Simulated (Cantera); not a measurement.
Cantera with NASA thermochemical tables; ideal gases at 1 bar, condensed phases pure. Values are per mole of reaction as written; species without (g) are pure solids or liquids, kept so even where they would boil at 1 bar. TiC, TiO: taken at fixed stoichiometry.

O2(g) + TiC ⇌ CO(g) + TiO(g)

```json
[
 {"T (K)": "300", "ΔH° (kJ)": "128.0", "ΔS° (J/K)": "201.8", "ΔG° (kJ)": "67.4", "log10 K": "-11.74"},
 {"T (K)": "1275", "ΔH° (kJ)": "115.2", "ΔS° (J/K)": "185.0", "ΔG° (kJ)": "-120.6", "log10 K": "4.94"},
 {"T (K)": "1375", "ΔH° (kJ)": "113.6", "ΔS° (J/K)": "183.7", "ΔG° (kJ)": "-139.0", "log10 K": "5.28"},
 {"T (K)": "1475", "ΔH° (kJ)": "111.9", "ΔS° (J/K)": "182.5", "ΔG° (kJ)": "-157.4", "log10 K": "5.57"},
 {"T (K)": "1575", "ΔH° (kJ)": "…", "ΔS° (J/K)": "…", "ΔG° (kJ)": "…", "log10 K": "…"},
 {"T (K)": "1675", "ΔH° (kJ)": "108.2", "ΔS° (J/K)": "180.2", "ΔG° (kJ)": "-193.6", "log10 K": "6.04"},
 {"T (K)": "1775", "ΔH° (kJ)": "…", "ΔS° (J/K)": "…", "ΔG° (kJ)": "…", "log10 K": "…"},
 {"T (K)": "1875", "ΔH° (kJ)": "104.2", "ΔS° (J/K)": "177.9", "ΔG° (kJ)": "-229.4", "log10 K": "6.39"},
 {"T (K)": "1975", "ΔH° (kJ)": "…", "ΔS° (J/K)": "…", "ΔG° (kJ)": "…", "log10 K": "…"},
 {"T (K)": "2075", "ΔH° (kJ)": "99.8", "ΔS° (J/K)": "175.7", "ΔG° (kJ)": "-264.8", "log10 K": "6.67"},
 {"T (K)": "2175", "ΔH° (kJ)": "97.5", "ΔS° (J/K)": "174.6", "ΔG° (kJ)": "-282.3", "log10 K": "6.78"}
]
```

Task: What belongs in the gaps?

Result: 
- 1575, ΔH° (kJ): 110.1
- 1575, ΔS° (J/K): 181.3
- 1575, ΔG° (kJ): -175.5
- 1575, log10 K: 5.82
- 1775, ΔH° (kJ): 106.2
- 1775, ΔS° (J/K): 179.0
- 1775, ΔG° (kJ): -211.6
- 1775, log10 K: 6.23
- 1975, ΔH° (kJ): 102.0
- 1975, ΔS° (J/K): 176.8
- 1975, ΔG° (kJ): -247.2
- 1975, log10 K: 6.54
